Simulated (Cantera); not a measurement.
Input (Python, Cantera):

```python
import numpy as np
import cantera as ct

gas = ct.Solution("gri30.yaml")
gas.TPX = 1148, 410000, {'C2H4': 0.015, 'O2': 0.011, 'N2': 1}
inlet = ct.Reservoir(gas, clone=True)

reactor = ct.IdealGasConstPressureReactor(gas, energy="off", clone=False)
exhaust = ct.Reservoir(gas, clone=True)
tau = [4.4, 1.1, 0.25, 0.061, 0.015, 0.0036, 0.00086][0]
for a, b in ((inlet, reactor), (reactor, exhaust)):
    ct.MassFlowController(a, b, mdot=lambda t: reactor.mass / tau)
net = ct.ReactorNet([reactor])
show = ['C2H4', 'O2', 'CH2O', 'C2H', 'N2O', 'CH2', 'H2']

rows = []
print(f"{'tau/s':>10s}{'T/K':>9s}" + "".join(f"{s:>11s}" for s in show))
for tau in [4.4, 1.1, 0.25, 0.061, 0.015, 0.0036, 0.00086]:
    net.initial_time = 0.0
    net.advance(30 * tau)
    before = gas.X
    net.advance(40 * tau)
    drift = np.max(np.abs(gas.X - before) / (gas.X + 1e-9))
    rows.append([gas.T, *gas[show].X, drift])
    print(f"{tau:10.3e}{gas.T:9.1f}" + "".join(f"{x:11.3e}" for x in gas[show].X))
```

Result:

```
     tau/s      T/K       C2H4         O2       CH2O        C2H        N2O        CH2         H2
 4.400e+00   1148.0  2.799e-03  1.442e-04  1.092e-05  2.974e-12  3.271e-09  2.957e-10  9.560e-03
 1.100e+00   1148.0  3.402e-03  2.861e-04  2.302e-05  6.348e-12  5.570e-09  8.705e-10  8.987e-03
 2.500e-01   1148.0  4.410e-03  6.032e-04  5.127e-05  1.520e-11  7.308e-09  2.380e-09  8.006e-03
 6.100e-02   1148.0  5.715e-03  1.227e-03  1.075e-04  3.642e-11  7.213e-09  5.275e-09  6.702e-03
 1.500e-02   1148.0  7.193e-03  2.318e-03  2.028e-04  8.620e-11  5.712e-09  1.152e-08  5.163e-03
 3.600e-03   1148.0  8.760e-03  3.935e-03  3.245e-04  1.881e-10  3.829e-09  2.817e-08  3.566e-03
 8.600e-04   1148.0  1.048e-02  6.030e-03  4.231e-04  3.194e-10  2.202e-09  6.635e-08  2.094e-03
```

Model: GRI-Mech 3.0 (53 species, 325 reactions), integrated in Cantera. GRI-Mech 3.0 was tuned for natural gas; its chemistry of ethylene as a main component is partial and can be far from experiment. GRI-Mech 3.0 stops at C3 and has no aromatics, soot or wall deposition, so with more carbon than oxygen in the feed, carbon stays in small species such as C2H2 where larger ones or solid carbon would form.
